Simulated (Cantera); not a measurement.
Cantera with NASA thermochemical tables; ideal gases at 1 bar, condensed phases pure. Values are per mole of reaction as written; species without (g) are pure solids or liquids, kept so even where they would boil at 1 bar.

Cr2O3 + 2 NH3(g) ⇌ 6 H(g) + O3(g) + 2 CrN, with ΔH° = 2442.3 kJ and ΔS° = 536.9 J/K at 300 K.

How far is the shortcut ΔG° ≈ ΔH°(300 K) − T·ΔS°(300 K) from the full temperature-dependent value at 825, 925, 1025, 1125, 1225, 1325 K?


| T (K) | shortcut (kJ) | full (kJ) | difference (kJ) | difference in log10 K |
|---|---|---|---|---|
| 825 | 1999.4 | 1977.1 | 22.3 | -1.41 |
| 925 | 1945.7 | 1916.1 | 29.6 | -1.67 |
| 1025 | 1892.0 | 1854.6 | 37.4 | -1.91 |
| 1125 | 1838.3 | 1792.7 | 45.6 | -2.12 |
| 1225 | 1784.7 | 1730.4 | 54.3 | -2.31 |
| 1325 | 1731.0 | 1667.8 | 63.2 | -2.49 |
The shortcut ignores the heat-capacity change of the reaction.
